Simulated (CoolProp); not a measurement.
A single-stage vapour-compression cycle with the fluid: evaporating at 248.15 K (dew point), condensing at 272.15 K (bubble point), superheat 5 K, subcooling 8 K, compressor efficiency 0.9, no pressure losses. The same conditions are run with several fluids, on thermodynamics alone (safety and materials aside).

Computed with CoolProp (reference Helmholtz-energy equation of state of each fluid (R1123: Akasaka 2020; CHF3 (R23): Penoncello 2003; ethylene: Smukala 2000; isobutane: Bücker 2006; R407C: Lemmon 2003; R13: Platzer 1990)). The equations of Platzer and Polt are older, rougher fits. Blends and air are pseudo-pure fits.

Q: Rank R1123, CHF3 (R23), ethylene, isobutane, R407C, R13 by cooling COP, highest first.

A: isobutane (9.00), R1123 (8.64), R13 (8.09), CHF3 (R23) (8.00), ethylene (7.10), R407C (6.78)

```json
[
 {"fluid": "R1123", "pressure ratio": "2.18", "discharge temperature (K)": "286.8", "refrigerating effect (kJ/kg)": "179", "volumetric capacity (kJ/m³)": "3730"},
 {"fluid": "CHF3 (R23)", "pressure ratio": "2.04", "discharge temperature (K)": "293.6", "refrigerating effect (kJ/kg)": "161", "volumetric capacity (kJ/m³)": "7870"},
 {"fluid": "ethylene", "pressure ratio": "1.81", "discharge temperature (K)": "294.4", "refrigerating effect (kJ/kg)": "271", "volumetric capacity (kJ/m³)": "10900"},
 {"fluid": "isobutane", "pressure ratio": "2.59", "discharge temperature (K)": "280.8", "refrigerating effect (kJ/kg)": "349", "volumetric capacity (kJ/m³)": "578"},
 {"fluid": "R407C", "pressure ratio": "3.17", "discharge temperature (K)": "299.2", "refrigerating effect (kJ/kg)": "213", "volumetric capacity (kJ/m³)": "1600"},
 {"fluid": "R13", "pressure ratio": "1.95", "discharge temperature (K)": "285.6", "refrigerating effect (kJ/kg)": "101", "volumetric capacity (kJ/m³)": "6000"}
]
```
